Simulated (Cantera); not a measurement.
Source: NASA polynomial tables (part measured, part estimated), evaluated in Cantera. Values are per mole of reaction as written; species without (g) are pure solids or liquids, kept so even where they would boil at 1 bar.

2 N₂O(g) + 5 SiC₂(g) ⇌ 2 SiO(g) + 10 C + Si₃N₄

```csv
T (K),ΔH° (kJ),ΔS° (J/K),ΔG° (kJ),log10 K
1723,-4134.4,-1004.8,-2403.1,72.85
1773,[?],[?],[?],[?]
1823,[?],[?],[?],[?]
1873,-4122.5,-998.2,-2252.9,62.83
1923,-4118.4,-996.1,-2203.0,59.84
```

Task: What belongs in the gaps?

Result: 
- 1773, ΔH° (kJ): -4130.4
- 1773, ΔS° (J/K): -1002.5
- 1773, ΔG° (kJ): -2352.9
- 1773, log10 K: 69.32
- 1823, ΔH° (kJ): -4126.5
- 1823, ΔS° (J/K): -1000.3
- 1823, ΔG° (kJ): -2302.8
- 1823, log10 K: 65.98
